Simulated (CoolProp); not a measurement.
Acetone at 285.29 K and 0.00697 MPa is throttled through a valve to 0.00245 MPa with no heat exchange. Each further row changes one setting.

Model: reference Helmholtz-energy equation of state, Lemmon 2006, in CoolProp. It is a short technical equation, of lower accuracy than the large ones.

```csv
case,temperature change (K),final density (kg/m³)
as stated,(withheld),0.0603
outlet pressure 0.000735 MPa,(withheld),(withheld)
outlet pressure 0.00318 MPa,-0.7,(withheld)
```

Q: Fill in the missing entries.

A: 
- as stated, temperature change (K): -0.8
- outlet pressure 0.000735 MPa, temperature change (K): -1.2
- outlet pressure 0.000735 MPa, final density (kg/m³): 0.0181
- outlet pressure 0.00318 MPa, final density (kg/m³): 0.0783
